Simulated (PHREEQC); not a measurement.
Predominance of As at 40 °C: total As 1e-05 mol/kgw, S(6) 0.0035, in an inert sodium salt; pH is set by adding NaOH or an inert acid, and the ionic strength runs from 0.015 to 0.46 mol/kgw over the map. No CO2 enters from the air. The second axis is pe, inside the stability field of water, with full redox equilibrium; S(-2) is shut off. Only these solids could form: Arsenolite, As_native.  Each point names the form that holds most of the As.

All values are PHREEQC results (ion-association model, wateq4f.dat), not measurements.

Problem. At pe = 6, how does the predominant form change with pH (grid from 1 to 13, step 1)?

Solution. H3AsO3 (aq) at pH 1 to 2; H2AsO4- at pH 3 to 6; HAsO4-2 at pH 7 to 11; AsO4-3 at pH 12 to 13.

Problem. At pe = 4, how does the predominant form change with pH (grid from 1 to 13, step 1)?

Solution. H3AsO3 (aq) at pH 1 to 4; H2AsO4- at pH 5 to 6; HAsO4-2 at pH 7 to 11; AsO4-3 at pH 12 to 13.

Phases and species missing from the database can't appear, and slow reactions may keep a real system off this map. Constants without temperature data keep their 25 °C values here.
